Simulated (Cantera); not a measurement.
Predominance diagram of Mg at 677 °C against the partial pressures of O2 and Br2 (log10, bar). Standard-state values (1 bar) from the NASA 1993 polynomials, evaluated with Cantera. Candidates: Mg(l), MgBr2(s), MgO(s). Only these pure phases compete in this equilibrium. Not in the tables: oxide halides.

Problem. Which phase is stable at these pairs, and which metal-bearing vapour leads over it? (-17.6, -24); (-17.6, -5.3); (-22.1, -18.7); (-17.6, -16); (-16.2, -21.3); (-23.5, -13.3); (-17.6, -10.7)

Solution. 
| log p(O2) | log p(Br2) | phase | chief vapour | log p (bar) |
|---|---|---|---|---|
| -17.6 | -24 | MgO(s) | Mg | -20.8 |
| -17.6 | -5.3 | MgO(s) | MgBr2 | -4.5 |
| -22.1 | -18.7 | MgO(s) | MgBr2 | -15.6 |
| -17.6 | -16 | MgO(s) | MgBr2 | -15.2 |
| -16.2 | -21.3 | MgO(s) | MgBr2 | -21.2 |
| -23.5 | -13.3 | MgO(s) | MgBr2 | -9.5 |
| -17.6 | -10.7 | MgO(s) | MgBr2 | -9.9 |
